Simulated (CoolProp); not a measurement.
A single-stage vapour-compression cycle with the fluid: evaporating at 284.15 K (dew point), condensing at 305.15 K (bubble point), superheat 10 K, subcooling 2 K, compressor efficiency 0.85, no pressure losses. The same conditions are run with several fluids, on thermodynamics alone (safety and materials aside).

The numbers come from the reference Helmholtz-energy equation of state of each fluid (R1123: Akasaka 2020; R227EA: Lemmon 2016; R1234ze(Z): Akasaka 2019; propane: Lemmon 2009; R236FA: Pan 2012; R407C: Lemmon 2003) in CoolProp. Blends and air are pseudo-pure fits.

```tsv
fluid	cooling COP	pressure ratio	discharge temperature (K)	refrigerating effect (kJ/kg)	volumetric capacity (kJ/m³)
R1123	9.30	1.70	322.3	138	8600
R227EA	10.4	1.94	311.1	105	2320
R1234ze(Z)	10.8	2.11	319.1	199	1030
propane	10.3	1.73	319.3	326	4380
R236FA	10.6	2.06	313.1	138	1510
R407C	7.87	2.15	330.5	180	4810
```
